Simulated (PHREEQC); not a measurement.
Part of a PHREEQC output (ion-association model, wateq4f.dat) (species under 1e-09 mol/kgw left out):

```
Initial solution 1.

-----------------------------Solution composition------------------------------

	Elements           Molality       Moles

	K                 3.020e-02   3.020e-02
	N(-3)             2.100e-01   2.100e-01
	P                 2.700e-02   2.700e-02
	S(6)              1.600e-03   1.600e-03

----------------------------Description of solution----------------------------

                                       pH  =   9.738      Charge balance
                                       pe  =   4.000
                        Activity of water  =   0.995
                 Ionic strength (mol/kgw)  =   8.504e-02
                       Mass of water (kg)  =   1.000e+00
                 Total alkalinity (eq/kg)  =   2.100e-01
                       Temperature (°C)  =  40.00
                  Electrical balance (eq)  =  -2.500e-12
 Percent error, 100*(Cat-|An|)/(Cat+|An|)  =  -0.00
                               Iterations  =   9
                                  Total H  = 1.116968e+02
                                  Total O  = 5.562082e+01

----------------------------Distribution of species----------------------------

                                               Log       Log       Log    mole V
   Species          Molality    Activity  Molality  Activity     Gamma  cm³/mol

   OH-             2.027e-04   1.558e-04    -3.693    -3.807    -0.114     (0)
   H2O             5.551e+01   9.954e-01     1.744    -0.002     0.000     18.16
K             3.020e-02
   K+              2.951e-02   2.275e-02    -1.530    -1.643    -0.113     (0)
   KHPO4-          5.650e-04   4.483e-04    -3.248    -3.348    -0.100     (0)
   KSO4-           1.287e-04   1.021e-04    -3.890    -3.991    -0.100     (0)
N(-3)         2.100e-01
   NH3             1.826e-01   1.826e-01    -0.739    -0.739     0.000     (0)
   NH4+            2.727e-02   2.142e-02    -1.564    -1.669    -0.105     (0)
   NH4SO4-         1.742e-04   1.374e-04    -3.759    -3.862    -0.103     (0)
P             2.700e-02
   HPO4-2          2.612e-02   1.011e-02    -1.583    -1.995    -0.412     (0)
   KHPO4-          5.650e-04   4.483e-04    -3.248    -3.348    -0.100     (0)
   PO4-3           2.805e-04   3.312e-05    -3.552    -4.480    -0.928     (0)
   H2PO4-          3.465e-05   2.749e-05    -4.460    -4.561    -0.100     (0)
S(6)          1.600e-03
   SO4-2           1.297e-03   4.980e-04    -2.887    -3.303    -0.416     (0)
   NH4SO4-         1.742e-04   1.374e-04    -3.759    -3.862    -0.103     (0)
   KSO4-           1.287e-04   1.021e-04    -3.890    -3.991    -0.100     (0)

------------------------------Saturation indices-------------------------------

  Phase               SI** log IAP   log K(313 K,   1 atm)

  H2(g)           -27.48    -30.69   -3.21  H2
  H2O(g)           -1.14     -0.00    1.14  H2O
  NH3(g)           -2.22     -0.74    1.48  NH3
  O2(g)           -23.42    -26.40   -2.98  O2

**For a gas, SI = log10(fugacity). Fugacity = pressure * phi / 1 atm.
  For ideal gases, phi = 1.
```

Task: What share of the P does its main species hold, and what mean charge does dissolved P carry?

Result: HPO4-2 holds 97 % of the P; over all its species the charge per P is -1.99.

No solid was allowed to form. H3PO4, which wateq4f.dat lacks, is added to it with the constant of phreeqc.dat. Constants without temperature data keep their 25 °C values here. Rows of some solids may be left out of the saturation table. The pe isn't typed and stays at its default of 4, so the indices of metals, sulfur and redox gases mean little. Solids whose constants lack an enthalpy keep their 25 °C log K in the table.
